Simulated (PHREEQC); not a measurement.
Part of a PHREEQC output (ion-association model, wateq4f.dat) (species under 1e-09 mol/kgw left out):

```
Initial solution 1.

-----------------------------Solution composition------------------------------

	Elements           Molality       Moles

	Cd                1.700e-03   1.700e-03
	Cl                3.400e-03   3.400e-03
	Na                2.700e-01   2.700e-01

----------------------------Description of solution----------------------------

                                       pH  =  13.261      Charge balance
                                       pe  =   4.000
                        Activity of water  =   0.991
                 Ionic strength (mol/kgw)  =   2.704e-01
                       Mass of water (kg)  =   1.000e+00
                 Total alkalinity (eq/kg)  =   2.700e-01
                       Temperature (°C)  =  25.00
                  Electrical balance (eq)  =   5.551e-17
 Percent error, 100*(Cat-|An|)/(Cat+|An|)  =   0.00
                               Iterations  =  14
                                  Total H  = 1.112824e+02
                                  Total O  = 5.577622e+01

----------------------------Distribution of species----------------------------

                                               Log       Log       Log    mole V
   Species          Molality    Activity  Molality  Activity     Gamma  cm³/mol

   OH-             2.648e-01   1.807e-01    -0.577    -0.743    -0.166     (0)
   H2O             5.551e+01   9.908e-01     1.744    -0.004     0.000     18.07
Cd            1.700e-03
   Cd(OH)3-        9.737e-04   7.167e-04    -3.012    -3.145    -0.133     (0)
   Cd(OH)4-2       3.929e-04   1.153e-04    -3.406    -3.938    -0.532     (0)
   Cd(OH)2         3.325e-04   3.538e-04    -3.478    -3.451     0.027     (0)
   CdOH+           4.959e-07   3.650e-07    -6.305    -6.438    -0.133     (0)
   CdOHCl          3.808e-07   4.053e-07    -6.419    -6.392     0.027     (0)
Cl            3.400e-03
   Cl-             3.400e-03   2.342e-03    -2.469    -2.630    -0.162     (0)
   CdOHCl          3.808e-07   4.053e-07    -6.419    -6.392     0.027     (0)
Na            2.700e-01
   Na+             2.700e-01   1.968e-01    -0.569    -0.706    -0.137     (0)

------------------------------Saturation indices-------------------------------

  Phase               SI** log IAP   log K(298 K,   1 atm)

  Cd(gamma)       -31.20    -17.61   13.59  Cd
  Cd(OH)2           3.25     16.90   13.65  Cd(OH)2
  Cd(OH)2(a)        3.17     16.90   13.73  Cd(OH)2
  CdCl2           -14.20    -14.88   -0.68  CdCl2
  CdCl2:2.5H2O    -12.95    -14.89   -1.94  CdCl2:2.5H2O
  CdCl2:H2O       -13.17    -14.88   -1.71  CdCl2:H2O
  CdMetal         -31.10    -17.61   13.49  Cd
  CdOHCl           -2.51      1.01    3.52  CdOHCl
  H2(g)           -34.52    -37.67   -3.15  H2
  H2O(g)           -1.51     -0.00    1.51  H2O
  Halite           -4.92     -3.34    1.58  NaCl
  Monteponite       3.13     16.90   13.77  CdO
  O2(g)           -14.15    -17.05   -2.89  O2

**For a gas, SI = log10(fugacity). Fugacity = pressure * phi / 1 atm.
  For ideal gases, phi = 1.
```

Task: What share of the Cd does its main species hold, and what mean charge does dissolved Cd carry?

Result: Cd(OH)3- holds 57 % of the Cd; over all its species the charge per Cd is -1.03.

This is a speciation only: nothing precipitates in the calculation. The solution is supersaturated, for example in Cd(OH)2, so a real one may precipitate; this is no full list. Complexes and solids missing from the database can't appear. Rows of some solids may be left out of the saturation table. The pe isn't typed and stays at its default of 4, so the indices of metals, sulfur and redox gases mean little.
